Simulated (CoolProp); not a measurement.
The fluid at 427.98 K and 0.259 MPa expands adiabatically to 0.0204 MPa with isentropic efficiency 0.9. The same conditions are run with several fluids, on thermodynamics alone (safety and materials aside).

The numbers come from the reference Helmholtz-energy equation of state of each fluid (hexamethyldisiloxane (MM): Thol 2016; hydrogen sulfide: Lemmon 2006; nitrogen: Span 2000; methanol: de Reuck 1993; 1-butene: Lemmon 2005) in CoolProp.

| fluid | work (kJ/kg) | final temperature (K) | final phase | final density (kg/m³) |
|---|---|---|---|---|
| hexamethyldisiloxane (MM) | 46.2 | 398.2 | gas | 1.01 |
| hydrogen sulfide | 178 | 251.4 | gas | 0.333 |
| nitrogen | 207 | 229.3 | gas | 0.300 |
| methanol | 205 | 301.7 | two-phase, vapour fraction 0.997 | 0.268 |
| 1-butene | 130 | 357.0 | gas | 0.387 |
